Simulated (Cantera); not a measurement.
Input: 1 mol FeS, a varied amount of H₂S, 0.74 mol O₂, at 1000 Pa.

Points: T (K) = 1375, 1400, 1425, 1450, 1475, 1500, 1525, 1550, 1575, 1600; n(H2S) (mol) = 0.17, 0.24, 0.3, 0.37, 0.43, 0.49, 0.56, 0.62, 0.69, 0.75, 0.82, 0.88, 0.95.

Cantera's Mixture.equilibrate('TP', solver="vcs", rtol=1e-11, max_steps=5000) on the NASA tables stopped like this:

```
*******************************************************************************
CanteraError thrown by VCS_SOLVE::solve_tp_inner:
vcs_solve_TP: ERROR on step change wt[23:Fe2O3(s)]: -2.7755575615628914e-17 < 0.0
*******************************************************************************
```

Problem. What got this run through?

Solution. This is not unique; one that fits is The failure is numerical, not chemical. The same input converged with solver="gibbs", rtol=1e-10, max_steps=50000, and the result passed a check of the equilibrium conditions:
```
   1375       0.17  FeO(s) + FeS(c)
   1375       0.24  FeO(s) + FeS(c)
   1375        0.3  FeO(s) + FeS(c)
   1375       0.37  FeO(s) + FeS(c)
   1375       0.43  FeO(s) + FeS(c)
   1375       0.49  FeO(s) + FeS(c)
   1375       0.56  FeO(s) + FeS(c)
   1375       0.62  FeO(s) + FeS(c)
   1375       0.69  FeO(s) + FeS(c)
   1375       0.75  FeO(s) + FeS(c)
   1375       0.82  FeS(c)
   1375       0.88  FeS(c)
   1375       0.95  FeS(c)
   1400       0.17  FeO(s) + FeS(c)
   1400       0.24  FeO(s) + FeS(c)
   1400        0.3  FeO(s) + FeS(c)
   1400       0.37  FeO(s) + FeS(c)
   1400       0.43  FeO(s) + FeS(c)
   1400       0.49  FeO(s) + FeS(c)
   1400       0.56  FeO(s) + FeS(c)
   1400       0.62  FeO(s) + FeS(c)
   1400       0.69  FeO(s) + FeS(c)
   1400       0.75  FeO(s) + FeS(c)
   1400       0.82  FeO(s) + FeS(c)
   1400       0.88  FeS(c)
   1400       0.95  FeS(c)
   1425       0.17  FeO(s) + FeS(c)
   1425       0.24  FeO(s) + FeS(c)
   1425        0.3  FeO(s) + FeS(c)
   1425       0.37  FeO(s) + FeS(c)
   1425       0.43  FeO(s) + FeS(c)
   1425       0.49  FeO(s) + FeS(c)
   1425       0.56  FeO(s) + FeS(c)
   1425       0.62  FeO(s) + FeS(c)
   1425       0.69  FeO(s) + FeS(c)
   1425       0.75  FeO(s) + FeS(c)
   1425       0.82  FeO(s) + FeS(c)
   1425       0.88  FeO(s) + FeS(c)
   1425       0.95  FeS(c)
   1450       0.17  FeO(s) + FeS(c)
   1450       0.24  FeO(s) + FeS(c)
   1450        0.3  FeO(s) + FeS(c)
   1450       0.37  FeO(s) + FeS(c)
   1450       0.43  FeO(s) + FeS(c)
   1450       0.49  FeO(s) + FeS(c)
   1450       0.56  FeO(s) + FeS(c)
   1450       0.62  FeO(s) + FeS(c)
   1450       0.69  FeO(s) + FeS(c)
   1450       0.75  FeO(s) + FeS(c)
   1450       0.82  FeO(s) + FeS(c)
   1450       0.88  FeO(s) + FeS(c)
   1450       0.95  FeS(c)
   1475       0.17  FeO(s) + FeS(L)
   1475       0.24  FeO(s) + FeS(L)
   1475        0.3  FeO(s) + FeS(L)
   1475       0.37  FeO(s) + FeS(L)
   1475       0.43  FeO(s) + FeS(L)
   1475       0.49  FeO(s) + FeS(L)
   1475       0.56  FeO(s) + FeS(L)
   1475       0.62  FeO(s) + FeS(L)
   1475       0.69  FeO(s) + FeS(L)
   1475       0.75  FeO(s) + FeS(L)
   1475       0.82  FeO(s) + FeS(L)
   1475       0.88  FeO(s) + FeS(L)
   1475       0.95  FeO(s) + FeS(L)
   1500       0.17  FeO(s) + FeS(L)
   1500       0.24  FeO(s) + FeS(L)
   1500        0.3  FeO(s) + FeS(L)
   1500       0.37  FeO(s) + FeS(L)
   1500       0.43  FeO(s) + FeS(L)
   1500       0.49  FeO(s) + FeS(L)
   1500       0.56  FeO(s) + FeS(L)
   1500       0.62  FeO(s) + FeS(L)
   1500       0.69  FeO(s) + FeS(L)
   1500       0.75  FeO(s) + FeS(L)
   1500       0.82  FeO(s) + FeS(L)
   1500       0.88  FeO(s) + FeS(L)
   1500       0.95  FeO(s) + FeS(L)
   1525       0.17  FeO(s) + FeS(L)
   1525       0.24  FeO(s) + FeS(L)
   1525        0.3  FeO(s) + FeS(L)
   1525       0.37  FeO(s) + FeS(L)
   1525       0.43  FeO(s) + FeS(L)
   1525       0.49  FeO(s) + FeS(L)
   1525       0.56  FeO(s) + FeS(L)
   1525       0.62  FeO(s) + FeS(L)
   1525       0.69  FeO(s) + FeS(L)
   1525       0.75  FeO(s) + FeS(L)
   1525       0.82  FeO(s) + FeS(L)
   1525       0.88  FeO(s) + FeS(L)
   1525       0.95  FeO(s) + FeS(L)
   1550       0.17  FeO(s) + FeS(L)
   1550       0.24  FeO(s) + FeS(L)
   1550        0.3  FeO(s) + FeS(L)
   1550       0.37  FeO(s) + FeS(L)
   1550       0.43  FeO(s) + FeS(L)
   1550       0.49  FeO(s) + FeS(L)
   1550       0.56  FeO(s) + FeS(L)
   1550       0.62  FeO(s) + FeS(L)
   1550       0.69  FeO(s) + FeS(L)
   1550       0.75  FeO(s) + FeS(L)
   1550       0.82  FeO(s) + FeS(L)
   1550       0.88  FeO(s) + FeS(L)
   1550       0.95  FeO(s) + FeS(L)
   1575       0.17  FeO(s) + FeS(L)
   1575       0.24  FeO(s) + FeS(L)
   1575        0.3  FeO(s) + FeS(L)
   1575       0.37  FeO(s) + FeS(L)
   1575       0.43  FeO(s) + FeS(L)
   1575       0.49  FeO(s) + FeS(L)
   1575       0.56  FeO(s) + FeS(L)
   1575       0.62  FeO(s) + FeS(L)
   1575       0.69  FeO(s) + FeS(L)
   1575       0.75  FeO(s) + FeS(L)
   1575       0.82  FeO(s) + FeS(L)
   1575       0.88  FeO(s) + FeS(L)
   1575       0.95  FeO(s) + FeS(L)
   1600       0.17  FeO(s) + FeS(L)
   1600       0.24  FeO(s) + FeS(L)
   1600        0.3  FeO(s) + FeS(L)
   1600       0.37  FeO(s) + FeS(L)
   1600       0.43  FeO(s) + FeS(L)
   1600       0.49  FeO(s) + FeS(L)
   1600       0.56  FeO(s) + FeS(L)
   1600       0.62  FeO(s) + FeS(L)
   1600       0.69  FeO(s) + FeS(L)
   1600       0.75  FeO(s) + FeS(L)
   1600       0.82  FeO(s) + FeS(L)
   1600       0.88  FeO(s) + FeS(L)
   1600       0.95  FeO(s) + FeS(L)
```

The gas is ideal and each condensed phase is pure. Metal and sulfide melt together well below either melting point, which pure phases cannot show. Mutual solubility and eutectic melting of coexisting phases are not modelled. The tables' stoichiometric FeO is somewhat more stable than real wüstite, so its field is too wide. FeO, FeS: taken at fixed stoichiometry.
